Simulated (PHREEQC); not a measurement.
# Alkaline etch or developer: speciation

Dissolve 5.4 mmol/kgw CsOH and 41 mmol/kgw NaAlO2 at 20 °C. Closed to the air; pH follows from the charge balance.

Equilibrium calculation in PHREEQC: ion-association model, wateq4f.dat.

Give the saturation index SI = log(IAP/K) of Al(OH)3(a) (Al(OH)3), Gibbsite (Al(OH)3), Boehmite (AlOOH), before anything precipitates. Which could form?

Al(OH)3(a) -1.22; Gibbsite +1.52; Boehmite +0.98. Supersaturated: Gibbsite, Boehmite. (pH 11.81.)
